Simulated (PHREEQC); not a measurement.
Model water analysis in mmol/kgw, 25 °C, pH 6.53:

| constituent | mmol/kgw |
|---|---|
| Na | 172 |
| K | 7.24 |
| Ca | 3.14 |
| Mg | 6.15 |
| Cl | 169 |
| S(6) | 6 |
| Alkalinity (meq/kgw) | 7.99 |
| Ba | 0.02 |

Cl is adjusted to close the charge balance.
Valence states are taken as typed.

Equilibrium calculation in PHREEQC: Pitzer model, pitzer.dat.

```
Property                      Value
--------------------  -------------
ionic strength        0.213 mol/kgw
activity of water             0.994
specific conductance    19300 µS/cm
density                 1.006 g/cm³
osmotic coefficient           0.912
```

```csv
species,molality,activity,log γ
Cl-,0.178,0.127,-0.147
Na+,0.172,0.128,-0.128
HCO3-,0.00798,0.00630,-0.103
K+,0.00724,0.00521,-0.143
Mg+2,0.00615,0.00182,-0.529
SO4-2,0.00600,0.00119,-0.701
CO2,0.00397,0.00411,0.014
Ca+2,0.00314,0.000895,-0.545
Ba+2,2.00e-5,5.11e-6,-0.593
CO3-2,4.53e-6,9.77e-7,-0.666
MgCO3,1.51e-6,1.51e-6,0.000
H+,3.82e-7,2.95e-7,-0.112
OH-,5.00e-8,3.41e-8,-0.167
HSO4-,4.65e-8,3.36e-8,-0.142
```

No solid was allowed to form. Examples of supersaturated solids here: Barite. Others may be too. Complexes and solids missing from the database can't appear.
